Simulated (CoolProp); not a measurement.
A simple Rankine cycle with R1234ze(Z): condensing at 306.15 K, boiler at 2.37 MPa, turbine inlet 416.2 K, turbine efficiency 0.8, pump efficiency 0.7, no recuperator. Each further row changes one setting.

Values from CoolProp's reference Helmholtz-energy equation of state, Akasaka 2019.

```tsv
case	thermal efficiency (%)	net work (kJ/kg)	heat in (kJ/kg)	turbine exit temperature (K)	volume ratio over the turbine
as stated	14.3	___	270	338.6	___
turbine inlet 436.2 K	14.5	___	298	363.0	11.1
condensing temperature 298.15 K	15.5	43.5	281	332.1	15.4
boiler pressure 1.66 MPa	12.8	36.7	___	357.0	7.45
turbine efficiency 0.7	___	33.6	270	344.0	___
```

Task: Complete the blanks.

Result: 
- as stated, net work (kJ/kg): 38.7
- as stated, volume ratio over the turbine: 11.8
- turbine inlet 436.2 K, net work (kJ/kg): 43.3
- boiler pressure 1.66 MPa, heat in (kJ/kg): 286
- turbine efficiency 0.7, thermal efficiency (%): 12.4
- turbine efficiency 0.7, volume ratio over the turbine: 12.1
